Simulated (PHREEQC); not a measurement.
Part of a PHREEQC output (ion-association model, wateq4f.dat) (species under 1e-09 mol/kgw left out):

```
Initial solution 1.

-----------------------------Solution composition------------------------------

	Elements           Molality       Moles

	Na                8.100e-03   8.100e-03
	P                 2.700e-03   2.700e-03

----------------------------Description of solution----------------------------

                                       pH  =  11.259      Charge balance
                                       pe  =   4.000
                        Activity of water  =   1.000
                 Ionic strength (mol/kgw)  =   1.143e-02
                       Mass of water (kg)  =   1.000e+00
                 Total alkalinity (eq/kg)  =   5.400e-03
                       Temperature (°C)  =  27.00
                  Electrical balance (eq)  =  -3.378e-14
 Percent error, 100*(Cat-|An|)/(Cat+|An|)  =  -0.00
                               Iterations  =  11
                                  Total H  = 1.110172e+02
                                  Total O  = 5.551938e+01

----------------------------Distribution of species----------------------------

                                               Log       Log       Log    mole V
   Species          Molality    Activity  Molality  Activity     Gamma  cm³/mol

   OH-             2.360e-03   2.110e-03    -2.627    -2.676    -0.049     (0)
   H2O             5.551e+01   9.998e-01     1.744    -0.000     0.000     18.08
Na            8.100e-03
   Na+             8.076e-03   7.246e-03    -2.093    -2.140    -0.047     (0)
   NaHPO4-         2.390e-05   2.150e-05    -4.622    -4.668    -0.046     (0)
P             2.700e-03
   HPO4-2          2.336e-03   1.522e-03    -2.632    -2.818    -0.186     (0)
   PO4-3           3.398e-04   1.295e-04    -3.469    -3.888    -0.419     (0)
   NaHPO4-         2.390e-05   2.150e-05    -4.622    -4.668    -0.046     (0)
   H2PO4-          1.485e-07   1.336e-07    -6.828    -6.874    -0.046     (0)

------------------------------Saturation indices-------------------------------

  Phase               SI** log IAP   log K(300 K,   1 atm)

  H2(g)           -30.52    -33.68   -3.16  H2
  H2O(g)           -1.46     -0.00    1.46  H2O
  O2(g)           -21.48    -24.39   -2.91  O2

**For a gas, SI = log10(fugacity). Fugacity = pressure * phi / 1 atm.
  For ideal gases, phi = 1.
```

**Question.** What share of the P does its main species hold, and what mean charge does dissolved P carry?

**Answer.** HPO4-2 holds 87 % of the P; over all its species the charge per P is -2.12.

This is a speciation only: nothing precipitates in the calculation. H3PO4, which wateq4f.dat lacks, is added to it with the constant of phreeqc.dat. Rows of some solids may be left out of the saturation table. The pe isn't typed and stays at its default of 4, so the indices of metals, sulfur and redox gases mean little.
